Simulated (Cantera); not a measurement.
## Adiabatic ignition

An adiabatic, constant-volume homogeneous reactor starts with C2H4 : O2 : N2 = 1 : 4.76 : 27.6 (molar parts), at 950 K and 2.70 bar.

Model: GRI-Mech 3.0 (53 species, 325 reactions), integrated in Cantera. GRI-Mech 3.0 was tuned for natural gas; its chemistry of ethylene as a main component is partial and can be far from experiment. Below about 1000 K GRI-Mech 3.0 lacks low-temperature oxidation paths.

```csv
t (s),T (K),P (bar),x C2H4,x O2,x CH2CO,x C2H2,x OH,x CO2
5.00e-6,950,2.70,0.0300,0.143,<1e-12,<1e-12,<1e-12,<1e-12
1.89e-5,950,2.70,0.0300,0.143,<1e-12,<1e-12,<1e-12,<1e-12
7.15e-5,950,2.70,0.0300,0.143,<1e-12,3.01e-12,<1e-12,<1e-12
0.000271,950,2.70,0.0300,0.143,<1e-12,1.14e-11,<1e-12,<1e-12
0.00102,950,2.70,0.0300,0.143,<1e-12,4.31e-11,<1e-12,<1e-12
0.00387,950,2.70,0.0300,0.143,<1e-12,1.63e-10,<1e-12,<1e-12
0.0147,950,2.70,0.0300,0.143,<1e-12,6.16e-10,<1e-12,<1e-12
0.0554,950,2.70,0.0300,0.143,<1e-12,2.33e-9,<1e-12,<1e-12
0.210,950,2.70,0.0300,0.143,1.93e-12,8.82e-9,<1e-12,<1e-12
0.793,950,2.70,0.0300,0.143,8.09e-10,3.35e-8,<1e-12,<1e-12
3.00,2273,6.47,<1e-12,0.0489,<1e-12,<1e-12,0.00221,0.0588
```
x: mole fraction; the columns are a selection and need not sum to one.

```json
{
  "time_of_steepest_temperature_rise": "0.944 s",
  "temperature at 3.00 s": "2273 K",
  "equilibrium_temperature": "2273 K",
  "x(C2H4) at 3.00 s": "<1e-12 (gas-phase equilibrium <1e-12)",
  "x(O2) at 3.00 s": "0.0489 (gas-phase equilibrium 0.0489)",
  "x(CH2CO) at 3.00 s": "<1e-12 (gas-phase equilibrium <1e-12)"
}
```
